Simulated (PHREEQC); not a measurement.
## Buffer: an equilibrium model

A solution holds 120 mmol/kgw HF, 27 mmol/kgw K2HPO4 and 16 mmol/kgw NaCl, at 57 °C. Closed to the air; pH follows from the charge balance.

All values are PHREEQC results (ion-association model, phreeqc.dat), not measurements.

Problem. Give the saturation index SI = log(IAP/K) of Sylvite (KCl), Halite (NaCl), before anything precipitates. Which could form?

Solution. Sylvite -4.33; Halite -5.40. All of them are undersaturated. (pH 2.84.)

Constants without temperature data keep their 25 °C values here.
